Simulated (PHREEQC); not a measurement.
0.17 mol of Quartz (SiO2) reacts with 1 kg of water at 10 °C by the database's rate law, with 0.94 m² per mol, salt factor 1. O2 is buffered at 0.21 atm. CO2 is held at log p = -1.5 (atm). No other solid was allowed to form.

Base run: PHREEQC, ion-association model, phreeqc.dat. Each further column changes one thing. The table gives dissolved Si (mol/kgw).

```
time (s)     base  surface area ten times larger  temperature from 10 to 25 °C
--------  -------  -----------------------------  ----------------------------
6250000   2.97e-9                        2.96e-8                       2.03e-8
1.25e7    5.93e-9                        5.93e-8                       4.06e-8
1.88e7    8.90e-9                        8.89e-8                       6.09e-8
2.50e7    1.19e-8                        1.18e-7                       8.11e-8
3.75e7    1.78e-8                        1.78e-7                       1.22e-7
4.38e7    2.08e-8                        2.07e-7                       1.42e-7
5.00e7    2.37e-8                        2.37e-7                       1.62e-7
5.62e7    2.67e-8                        2.66e-7                       1.82e-7
6.25e7    2.97e-8                        2.96e-7                       2.03e-7
6.88e7    3.26e-8                        3.25e-7                       2.23e-7
8.12e7    3.85e-8                        3.84e-7                       2.63e-7
8.75e7    4.15e-8                        4.14e-7                       2.84e-7
9.38e7    4.45e-8                        4.43e-7                       3.04e-7
1.00e8    4.74e-8                        4.73e-7                       3.24e-7
```

Away from 25 °C the constants follow the database's enthalpies or fits; those with neither stay at their 25 °C values.
